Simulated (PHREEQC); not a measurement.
Solution (25 °C): 0.0027 mol/kgw CuSO4, 0.0071 mol/kgw HCl and 0.061 mol/kgw H3BO3. Closed to the air; pH follows from the charge balance.

Computed with PHREEQC (ion-association model, wateq4f.dat).

**Question.** Give the saturation index SI = log(IAP/K) of Chalcanthite (CuSO4:5H2O), Tenorite (CuO), before anything precipitates. Which could form?

**Answer.** Chalcanthite -3.17; Tenorite -5.98. All of them are undersaturated. (pH 2.24.)
